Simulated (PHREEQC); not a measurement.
Part of a PHREEQC output (ion-association model, phreeqc.dat) (species under 1e-09 mol/kgw left out):

```
Initial solution 1.

-----------------------------Solution composition------------------------------

	Elements           Molality       Moles

	Sr                2.500e-02   2.500e-02

----------------------------Description of solution----------------------------

                                       pH  =  12.570      Charge balance
                                       pe  =   4.000
    Specific Conductance (µS/cm,  25°C)  = 10019
                        Density (g/cm³)  =   1.00065
                               Volume (L)  =   1.00239
                        Activity of water  =   0.999
                 Ionic strength (mol/kgw)  =   7.035e-02
                       Mass of water (kg)  =   1.000e+00
                 Total alkalinity (eq/kg)  =   5.000e-02
                       Temperature (°C)  =  25.00
                  Electrical balance (eq)  =  -1.801e-11
 Percent error, 100*(Cat-|An|)/(Cat+|An|)  =  -0.00
                               Iterations  =   7
                                  Total H  = 1.110624e+02
                                  Total O  = 5.555622e+01

----------------------------Distribution of species----------------------------

                                               Log       Log       Log    mole V
   Species          Molality    Activity  Molality  Activity     Gamma  cm³/mol

   OH-             4.767e-02   3.755e-02    -1.322    -1.425    -0.104     -3.81
   H2O             5.551e+01   9.988e-01     1.744    -0.001     0.000     18.07
Sr            2.500e-02
   Sr+2            2.267e-02   9.840e-03    -1.644    -2.007    -0.363    -17.22
   SrOH+           2.326e-03   1.872e-03    -2.633    -2.728    -0.094     (0)

------------------------------Saturation indices-------------------------------

  Phase               SI** log IAP   log K(298 K,   1 atm)

  H2(g)           -33.19    -36.29   -3.10  H2
  H2O(g)           -1.50     -0.00    1.50  H2O
  O2(g)           -16.91    -19.80   -2.89  O2

**For a gas, SI = log10(fugacity). Fugacity = pressure * phi / 1 atm.
  For ideal gases, phi = 1.
```

### Question
What share of the Sr does its main species hold, and what mean charge does dissolved Sr carry?

### Answer
Sr+2 holds 91 % of the Sr; over all its species the charge per Sr is 1.91.

This is a speciation only: nothing precipitates in the calculation. Complexes and solids missing from the database can't appear. Rows of some solids may be left out of the saturation table. The pe isn't typed and stays at its default of 4, so the indices of metals, sulfur and redox gases mean little. The printed conductance leaves out ions that have no diffusion coefficient in the database.
